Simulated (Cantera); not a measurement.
Charge: 1 mol SiCl4, 0.47 mol C2H4, 950 mol H2.

These are equilibrium values from Cantera (NASA tables, ideal gas, pure condensed phases), not measurements of a reactor. Candidate condensed phases: C, C6H6, C7H8, C8H18, Si, SiC; 109 gas species. Mutual solubility and eutectic melting of coexisting phases are not modelled. The tables' values for SiCl3 are old estimates. Rates play no part.

Problem. What condenses at these points (T in K, P in Pa): (1373, 2200); (1598, 10000); (1073, 100); (1073, 2200); (1448, 220)?

Solution. 
```tsv
T (K)	P in Pa	condensed phases	Si condensed (%)
1373	2200	Si + SiC	95.3
1598	10000	SiC	93.8
1073	100	Si + SiC	96.7
1073	2200	Si + SiC	95.3
1448	220	Si + SiC	94.8
```
